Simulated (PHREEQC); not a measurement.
Part of a PHREEQC output (ion-association model, phreeqc.dat) (species under 1e-09 mol/kgw left out):

```
Initial solution 1.

-----------------------------Solution composition------------------------------

	Elements           Molality       Moles

	F                 1.460e-01   1.460e-01
	N(-3)             2.600e-02   2.600e-02
	Si                1.600e-02   1.600e-02

----------------------------Description of solution----------------------------

                                       pH  =   2.049      Charge balance
                                       pe  =   4.000
    Specific Conductance (µS/cm,  30°C)  = 5631
                        Density (g/cm³)  =   0.99764
                               Volume (L)  =   1.00613
                        Activity of water  =   0.998
                 Ionic strength (mol/kgw)  =   5.251e-02
                       Mass of water (kg)  =   1.000e+00
                 Total alkalinity (eq/kg)  =  -1.200e-01
                       Temperature (°C)  =  30.00
                  Electrical balance (eq)  =  -2.158e-15
 Percent error, 100*(Cat-|An|)/(Cat+|An|)  =  -0.00
                               Iterations  =  14
                                  Total H  = 1.111724e+02
                                  Total O  = 5.550622e+01

----------------------------Distribution of species----------------------------

                                               Log       Log       Log    mole V
   Species          Molality    Activity  Molality  Activity     Gamma  cm³/mol

   H+              1.051e-02   8.941e-03    -1.978    -2.049    -0.070      0.00
   H2O             5.551e+01   9.983e-01     1.744    -0.001     0.000     18.09
F             1.460e-01
   HF              4.481e-02   4.535e-02    -1.349    -1.343     0.005     12.71
   SiF6-2          1.600e-02   7.273e-03    -1.796    -2.138    -0.342     43.60
   F-              3.828e-03   3.088e-03    -2.417    -2.510    -0.093     -1.09
   HF2-            6.818e-04   5.570e-04    -3.166    -3.254    -0.088     22.45
N(-3)         2.600e-02
   NH4+            2.600e-02   2.069e-02    -1.585    -1.684    -0.099     18.25
   NH3             1.844e-09   1.866e-09    -8.734    -8.729     0.005     24.59
Si            1.600e-02
   SiF6-2          1.600e-02   7.273e-03    -1.796    -2.138    -0.342     43.60
   H4SiO4          1.337e-09   1.353e-09    -8.874    -8.869     0.005     51.69

------------------------------Saturation indices-------------------------------

  Phase               SI** log IAP   log K(303 K,   1 atm)

  Chalcedony       -5.37     -8.87   -3.49  SiO2
  H2(g)           -12.16    -15.27   -3.11  H2
  H2O(g)           -1.38     -0.00    1.38  H2O
  NH3(g)          -10.42     -8.73    1.69  NH3
  O2(g)           -57.33    -60.26   -2.93  O2
  Quartz           -4.96     -8.87   -3.91  SiO2
  SiO2(a)          -6.20     -8.87   -2.67  SiO2

**For a gas, SI = log10(fugacity). Fugacity = pressure * phi / 1 atm.
  For ideal gases, phi = 1.
```

Task: What share of the F does its main species hold, and what mean charge does dissolved F carry?

Result: SiF6-2 holds 66 % of the F; over all its species the charge per F is -0.25.

No solid was allowed to form. SiF6-2 is the database's only silicon fluoride. Rows of some solids may be left out of the saturation table. The pe isn't typed and stays at its default of 4, so the indices of metals, sulfur and redox gases mean little. The printed conductance leaves out ions that have no diffusion coefficient in the database.
